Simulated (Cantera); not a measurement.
Equilibrium for metals in furnace atmospheres: Fe + NH3 + CO + SO2

Input: 1 mol Fe, a varied amount of NH3, 2.2 mol CO, 0.25 mol SO2, held at 0.420 bar.

Method: chemical equilibrium by Gibbs-energy minimisation in Cantera with the NASA 1993 tables (ideal gas, pure condensed phases). Candidate condensed phases: C, C6H6, C7H8, C8H18, Fe, Fe(CO)5, FeO, Fe(OH)2, Fe(OH)3, FeS, FeSO4, FeS2, Fe2O3, Fe2(SO4)3, Fe3O4, H2O, H2SO4, S; 154 gas species. Metal and sulfide melt together well below either melting point, which pure phases cannot show. Mutual solubility and eutectic melting of coexisting phases are not modelled. FeS: taken at fixed stoichiometry. Kinetics and transport are ignored.

Q: Map the stable condensed phases over T = 800, 850, 900, 950, 1000, 1050, 1100, 1150, 1200, 1250, 1300, 1350 °C and n(NH3) in mol = 0.79, 1.2, 1.7, 2.4, 3.5, 5.1, 7.4, 11, 15.

A: 
```
T in °C \ n(NH3) in mol
         0.79  1.2  1.7  2.4  3.5  5.1  7.4   11   15
   1350     A    A    A    A    A    A    A    B    B
   1300     A    A    A    A    A    A    A    B    B
   1250     A    A    A    A    A    A    A    B    B
   1200     A    A    A    A    A    A    A    A    B
   1150     A    A    A    A    A    A    A    A    B
   1100     A    A    A    A    A    A    A    A    A
   1050     A    A    A    A    A    A    A    A    A
   1000     A    A    A    A    A    A    A    A    A
    950     A    A    A    A    A    A    A    A    A
    900     A    A    A    A    A    A    A    A    A
    850     A    A    A    A    A    A    A    A    A
    800     A    A    A    A    A    A    A    A    A
```
A: Fe + FeS; B: Fe.
